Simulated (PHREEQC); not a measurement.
Acid mine or pickling water

A made-up water analysis in mmol/kgw, 25 °C, pH 3.46, pe 12.3: Na 4.36; K 0.354; Ca 0.422; Mg 1.76; Cl 2.58; S(6) 3.61; O(0) (counted as O atoms) 0.156; Fe(3) 0.0229; Ni 0.0126; Ba 0.02.

Valence states are taken as typed.

The numbers come from PHREEQC with the ion-association model, wateq4f.dat.

```json
{
  "ionic_strength": "0.0134 mol/kgw",
  "total_alkalinity": "-0.481 meq/kg",
  "charge_balance_error": "-0.9 %"
}
```

```tsv
species	molality	activity	log γ
Na+	0.00432	0.00385	-0.050
SO4-2	0.00300	0.00190	-0.199
Cl-	0.00258	0.00229	-0.052
Mg+2	0.00137	0.000879	-0.192
MgSO4	0.000390	0.000392	0.001
H+	0.000384	0.000347	-0.044
K+	0.000349	0.000310	-0.052
Ca+2	0.000340	0.000217	-0.196
CaSO4	8.18e-5	8.21e-5	0.001
O2	7.80e-5	7.82e-5	0.001
HSO4-	7.19e-5	6.40e-5	-0.050
NaSO4-	4.10e-5	3.66e-5	-0.049
Ba+2	1.25e-5	7.91e-6	-0.198
Ni+2	1.02e-5	6.39e-6	-0.203
FeOH+2	8.82e-6	5.59e-6	-0.198
```

Precipitation was switched off in this run. Saturation is exceeded, for instance for Barite, Jarosite-K; the values hold only as long as no solid forms. Species that the database lacks are ignored.
